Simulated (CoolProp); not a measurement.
A single-stage vapour-compression cycle with the fluid: evaporating at 291.15 K (dew point), condensing at 356.15 K (bubble point), superheat 8 K, subcooling 8 K, compressor efficiency 0.9, no pressure losses. The same conditions are run with several fluids, on thermodynamics alone (safety and materials aside).

Computed with CoolProp (reference Helmholtz-energy equation of state of each fluid (R365MFC: Lemmon 2016; R113: Marx 1992; 1-butene: Lemmon 2005; isohexane: Lemmon 2006; R142b: Lemmon 2006; R114: Platzer 1990)). The equations of Platzer and Polt are older, rougher fits.

```json
[
 {"fluid": "R365MFC", "cooling COP": "3.07", "pressure ratio": "8.99", "discharge temperature (K)": "356.2", "refrigerating effect (kJ/kg)": "125", "volumetric capacity (kJ/m³)": "323"},
 {"fluid": "R113", "cooling COP": "3.24", "pressure ratio": "8.49", "discharge temperature (K)": "356.1", "refrigerating effect (kJ/kg)": "___", "volumetric capacity (kJ/m³)": "272"},
 {"fluid": "1-butene", "cooling COP": "3.07", "pressure ratio": "5.32", "discharge temperature (K)": "___", "refrigerating effect (kJ/kg)": "241", "volumetric capacity (kJ/m³)": "1400"},
 {"fluid": "isohexane", "cooling COP": "3.16", "pressure ratio": "9.47", "discharge temperature (K)": "356.2", "refrigerating effect (kJ/kg)": "___", "volumetric capacity (kJ/m³)": "170"},
 {"fluid": "R142b", "cooling COP": "3.05", "pressure ratio": "5.43", "discharge temperature (K)": "___", "refrigerating effect (kJ/kg)": "135", "volumetric capacity (kJ/m³)": "1590"},
 {"fluid": "R114", "cooling COP": "2.89", "pressure ratio": "5.84", "discharge temperature (K)": "356.1", "refrigerating effect (kJ/kg)": "77.5", "volumetric capacity (kJ/m³)": "956"}
]
```

Task: What belongs in the gaps?

Result: 
- R113, refrigerating effect (kJ/kg): 105
- 1-butene, discharge temperature (K): 363.8
- isohexane, refrigerating effect (kJ/kg): 231
- R142b, discharge temperature (K): 367.8

The compression ends wet for: R365MFC; R113; isohexane; R114.
